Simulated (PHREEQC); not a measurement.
1.7 g of hydrous ferric oxide (600 m²/g; 0.2 weak and 0.005 strong sites per Fe, Dzombak-Morel constants, diffuse double layer) in 1 kg of water with 0.005 mol/kgw of an inert sodium salt and 2.1e-05 mol/kgw BaCl2 and 0.0037 mol/kgw MgCl2, at 25 °C; the pH is set by adding NaOH or the inert anion's acid. Oxygen is held at 0.21 atm. CO2 from the air is kept out. No solid was allowed to form.

Base run: PHREEQC, ion-association model, wateq4f.dat. Each further column changes one thing. The table gives Ba sorbed (%).

```
pH    base  no electrostatic term (-no_edl)  background salt from 0.005 to 0.0005 mol/kgw  oxide from 1.7 to 8.5 g/kgw  0.008 mol/kgw SrCl2 added
----  ----  -------------------------------  --------------------------------------------  ---------------------------  -------------------------
4      0.0                              0.8                                           0.0                          0.0                        0.0
4.5    0.0                              2.6                                           0.0                          0.0                        0.0
5.5    0.1                             20.0                                           0.0                          0.3                        0.1
6      0.3                             42.1                                           0.3                          1.4                        0.3
7      8.8                             82.3                                           8.7                         33.2                        2.3
7.5   20.9                             89.4                                          20.7                         67.0                        2.8
8.5   18.7                             90.9                                          18.2                         98.1                        2.9
9     10.6                             86.9                                          10.2                         99.8                        2.6
10     1.9                             55.6                                           1.8                        100.0                        1.3
10.5   0.9                             31.3                                           0.8                        100.0                        0.7
11.5   0.6                              6.4                                           0.6                        100.0                        0.4
12     1.0                              3.9                                           1.1                        100.0                        0.3
```

In at least one series the solution becomes supersaturated in solids that the run did not let form, among them Brucite.
